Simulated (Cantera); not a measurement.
An isothermal, constant-pressure homogeneous reactor starts with C₂H₄ : O₂ : N₂ = 0.0054 : 0.0024 : 1 (molar parts), equivalence ratio 6.8, at 1000 K and 6.70 bar.

Detailed kinetics in Cantera: GRI-Mech 3.0 (53 species, 325 reactions). GRI-Mech 3.0 was tuned for natural gas; its chemistry of ethylene as a main component is partial and can be far from experiment. GRI-Mech 3.0 stops at C3 and has no aromatics, soot or wall deposition, so with more carbon than oxygen in the feed, carbon stays in small species such as C2H2 where larger ones or solid carbon would form.

Predict: x(C₂H₄) at 6.00 s; x(O₂) at 6.00 s; x(CH₃) at 6.00 s; x(CO₂) at 6.00 s.


```json
{
 "x(C₂H₄) at 6.00 s": "0.00325 (gas-phase equilibrium 0.000121)",
 "x(O₂) at 6.00 s": "3.11e-8 (gas-phase equilibrium <1e-12)",
 "x(CH₃) at 6.00 s": "1.14e-8 (gas-phase equilibrium 1.86e-9)",
 "x(CO₂) at 6.00 s": "7.58e-5 (gas-phase equilibrium 1.83e-8)"
}
```
